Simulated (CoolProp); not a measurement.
The fluid at 263.8 K and 0.117 MPa is throttled through a valve to 0.0549 MPa with no heat exchange. The same conditions are run with several fluids, on thermodynamics alone (safety and materials aside).

Computed with CoolProp (reference Helmholtz-energy equation of state of each fluid (CF3OCH3 (HFE-143m): Akasaka 2012; R143a: Lemmon and Jacobsen 2000; ammonia: Gao 2020; R125: Lemmon 2005; propylene: Lemmon 2013)).

```json
[
 {"fluid": "CF3OCH3 (HFE-143m)", "temperature change (K)": "-2.4", "final density (kg/m³)": "2.58"},
 {"fluid": "R143a", "temperature change (K)": "-1.9", "final density (kg/m³)": "2.15"},
 {"fluid": "ammonia", "temperature change (K)": "-2.9", "final density (kg/m³)": "0.435"},
 {"fluid": "R125", "temperature change (K)": "-1.3", "final density (kg/m³)": "3.06"},
 {"fluid": "propylene", "temperature change (K)": "-1.6", "final density (kg/m³)": "1.07"}
]
```
